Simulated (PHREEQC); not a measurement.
0.013 g of hydrous ferric oxide (600 m²/g; 0.2 weak and 0.005 strong sites per Fe, Dzombak-Morel constants, diffuse double layer) in 1 kg of water with 0.3 mol/kgw of an inert sodium salt and 0.079 mmol/kgw Na2SO4, 0.00037 mmol/kgw ZnSO4 and 7.2e-05 mmol/kgw CuCl2, at 25 °C; the pH is set by adding NaOH or the inert anion's acid. O2 is buffered at 0.21 atm. The system is closed to CO2. Nothing may precipitate in this run.

Base run: PHREEQC, ion-association model, wateq4f.dat. Each further column changes one thing. The table gives Cu sorbed (%).

```tsv
pH	base	no electrostatic term (-no_edl)	background salt from 0.3 to 0.03 mol/kgw	oxide from 0.013 to 0.065 g/kgw
3	0.0	0.0	0.0	0.0
4	0.1	0.1	0.2	0.5
5	7.4	9.1	?	28.4
5.5	38.3	49.0	51.3	75.8
6.5	96.3	98.4	97.2	99.3
7.5	99.3	99.7	99.1	99.9
8.5	98.9	?	98.9	99.9
9	98.4	90.2	98.8	?
10	95.5	16.3	98.0	?
11	79.1	0.3	94.7	96.9
```

Q: What belongs in the gaps?

A: 
- 5, background salt from 0.3 to 0.03 mol/kgw: 12.3
- 8.5, no electrostatic term (-no_edl): 97.8
- 9, oxide from 0.013 to 0.065 g/kgw: 99.8
- 10, oxide from 0.013 to 0.065 g/kgw: 99.4

The database's constant for dissolved Cu(OH)2 is higher than later reviews accept. The oxide is taken as insoluble; below pH 4 it would dissolve.
